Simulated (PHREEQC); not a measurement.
Solution (20 °C): 0.0035 mol CsI, 0.0041 mol HCl, 0.047 mol ZnBr2 and 0.056 mol Cs2SO4 per kg of water. Closed to the air; pH follows from the charge balance.

All values are PHREEQC results (ion-association model, wateq4f.dat), not measurements.

```
quantity                   before    after
------------------------  -------  -------
pH                           2.75     2.89
ionic strength (mol/kgw)    0.234    0.171
SO4-2 (mol/kgw)            0.0307   0.0535
HSO4- (mol/kgw)           0.00185  0.00251
```

**Question.** Which change was made?
A. Cs2SO4 from 0.056 to 0.084 mol/kgw
B. diluted 100-fold with water
C. ZnBr2 from 0.047 to 0.0705 mol/kgw
D. ZnBr2 left out
E. CsI replaced by CsCl at the same molality

**Answer.** D, ZnBr2 left out

This is a speciation only: nothing precipitates in the calculation.
